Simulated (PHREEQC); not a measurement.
Part of a PHREEQC output (ion-association model, wateq4f.dat) (species under 1e-09 mol/kgw left out):

```
Initial solution 1.

-----------------------------Solution composition------------------------------

	Elements           Molality       Moles

	Br                6.000e-03   6.000e-03
	Cl                1.140e-01   1.140e-01
	Cu(2)             5.700e-02   5.700e-02
	F                 1.200e-02   1.200e-02
	Zn                3.000e-03   3.000e-03

----------------------------Description of solution----------------------------

                                       pH  =   2.526      Charge balance
                                       pe  =   4.000
                        Activity of water  =   0.997
                 Ionic strength (mol/kgw)  =   1.730e-01
                       Mass of water (kg)  =   1.000e+00
                 Total alkalinity (eq/kg)  =  -1.200e-02
                       Temperature (°C)  =  20.00
                  Electrical balance (eq)  =  -5.329e-16
 Percent error, 100*(Cat-|An|)/(Cat+|An|)  =  -0.00
                               Iterations  =  10
                                  Total H  = 1.110244e+02
                                  Total O  = 5.550622e+01

----------------------------Distribution of species----------------------------

                                               Log       Log       Log    mole V
   Species          Molality    Activity  Molality  Activity     Gamma  cm³/mol

   H+              3.702e-03   2.978e-03    -2.432    -2.526    -0.094      0.00
   H2O             5.551e+01   9.968e-01     1.744    -0.001     0.000     18.05
Br            6.000e-03
   Br-             5.999e-03   4.526e-03    -2.222    -2.344    -0.122     (0)
   ZnBr+           1.485e-06   1.120e-06    -5.828    -5.951    -0.122     (0)
   ZnBr2           1.940e-09   2.018e-09    -8.712    -8.695     0.017     (0)
Cl            1.140e-01
   Cl-             1.094e-01   7.932e-02    -0.961    -1.101    -0.140     (0)
   CuCl+           4.077e-03   2.980e-03    -2.390    -2.526    -0.136     (0)
   ZnCl+           2.196e-04   1.605e-04    -3.658    -3.794    -0.136     (0)
   CuCl2           1.154e-04   1.201e-04    -3.938    -3.920     0.017     (0)
   ZnCl2           1.255e-05   1.306e-05    -4.901    -4.884     0.017     (0)
   ZnCl3-          1.543e-06   1.127e-06    -5.812    -5.948    -0.136     (0)
   ZnCl4-2         1.363e-07   4.305e-08    -6.866    -7.366    -0.500     (0)
   CuCl3-          4.227e-08   3.090e-08    -7.374    -7.510    -0.136     (0)
Cu(2)         5.700e-02
   Cu+2            5.199e-02   1.791e-02    -1.284    -1.747    -0.463     (0)
   CuCl+           4.077e-03   2.980e-03    -2.390    -2.526    -0.136     (0)
   CuF+            8.209e-04   6.194e-04    -3.086    -3.208    -0.122     (0)
   CuCl2           1.154e-04   1.201e-04    -3.938    -3.920     0.017     (0)
   CuOH+           8.200e-08   5.994e-08    -7.086    -7.222    -0.136     (0)
   CuCl3-          4.227e-08   3.090e-08    -7.374    -7.510    -0.136     (0)
   Cu2(OH)2+2      2.927e-09   9.487e-10    -8.534    -9.023    -0.489     (0)
F             1.200e-02
   HF              7.819e-03   8.137e-03    -2.107    -2.090     0.017     (0)
   F-              2.765e-03   1.992e-03    -2.558    -2.701    -0.142     (0)
   CuF+            8.209e-04   6.194e-04    -3.086    -3.208    -0.122     (0)
   H2F2            1.982e-04   2.062e-04    -3.703    -3.686     0.017     (0)
   HF2-            8.278e-05   5.964e-05    -4.082    -4.224    -0.142     (0)
   ZnF+            3.291e-05   2.483e-05    -4.483    -4.605    -0.122     (0)
Zn            3.000e-03
   Zn+2            2.732e-03   9.409e-04    -2.564    -3.026    -0.463     (0)
   ZnCl+           2.196e-04   1.605e-04    -3.658    -3.794    -0.136     (0)
   ZnF+            3.291e-05   2.483e-05    -4.483    -4.605    -0.122     (0)
   ZnCl2           1.255e-05   1.306e-05    -4.901    -4.884     0.017     (0)
   ZnCl3-          1.543e-06   1.127e-06    -5.812    -5.948    -0.136     (0)
   ZnBr+           1.485e-06   1.120e-06    -5.828    -5.951    -0.122     (0)
   ZnCl4-2         1.363e-07   4.305e-08    -6.866    -7.366    -0.500     (0)
   ZnBr2           1.940e-09   2.018e-09    -8.712    -8.695     0.017     (0)

------------------------------Saturation indices-------------------------------

  Phase               SI** log IAP   log K(293 K,   1 atm)

  Atacamite        -4.59      2.98    7.57  Cu2(OH)3Cl
  Cu(OH)2          -5.53      3.30    8.83  Cu(OH)2
  CuF2             -6.70     -7.15   -0.45  CuF2
  CuF2:2H2O        -2.65     -7.15   -4.50  CuF2:2H2O
  H2(g)           -13.05    -16.18   -3.13  H2
  H2O(g)           -1.64     -0.00    1.64  H2O
  Melanothallite   -7.83     -3.95    3.88  CuCl2
  O2(g)           -58.81    -61.66   -2.85  O2
  Tenorite         -4.51      3.30    7.81  CuO
  Zincite(c)       -9.39      2.02   11.41  ZnO
  Zn(OH)2-a       -10.43      2.02   12.45  Zn(OH)2
  Zn(OH)2-b        -9.73      2.02   11.75  Zn(OH)2
  Zn(OH)2-c       -10.18      2.02   12.20  Zn(OH)2
  Zn(OH)2-e        -9.48      2.02   11.50  Zn(OH)2
  Zn(OH)2-g        -9.69      2.02   11.71  Zn(OH)2
  Zn2(OH)3Cl      -14.78      0.42   15.20  Zn2(OH)3Cl
  Zn5(OH)8Cl2     -35.64      2.86   38.50  Zn5(OH)8Cl2
  ZnBr2:2H2O      -13.02     -7.72    5.30  ZnBr2:2H2O
  ZnCl2           -12.48     -5.23    7.25  ZnCl2
  ZnF2             -7.07     -8.43   -1.36  ZnF2
  ZnMetal         -37.24    -11.03   26.22  Zn
  ZnO(a)           -9.29      2.02   11.31  ZnO

**For a gas, SI = log10(fugacity). Fugacity = pressure * phi / 1 atm.
  For ideal gases, phi = 1.
```

### Question
What share of the F does its main species hold, and what mean charge does dissolved F carry?

### Answer
HF holds 65 % of the F; over all its species the charge per F is -0.17.

This is a speciation only: nothing precipitates in the calculation. Rows of some solids may be left out of the saturation table. The pe isn't typed and stays at its default of 4, so the indices of metals, sulfur and redox gases mean little.
